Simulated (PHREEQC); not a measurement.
Model water analysis in mg/L, 25 °C, pH 3.8, pe 10:

```tsv
constituent	mg/L
Na	43.1
K	144
Ca	27.3
Mg	39.3
Cl	33.2
S(6) as SO4	484
Ba	0.158
Zn	1.11
N(5) as NO3	1.27
B	0.378
```

Valence states are taken as typed.

Equilibrium calculation in PHREEQC: ion-association model, wateq4f.dat.

No solid was allowed to form.

Order these S species by the share of S that they hold, largest first: HSO4-, KSO4-, MgSO4, CaSO4, SO4-2.

SO4-2 (85 %), MgSO4 (8.9 %), CaSO4 (3.3 %), KSO4- (1.3 %), HSO4- (0.91 %)

The pH is 3.80 and the ionic strength 0.0153 mol/kgw. The solution is supersaturated, for example in Barite, so a real one may precipitate; this is no full list. Complexes and solids missing from the database can't appear.
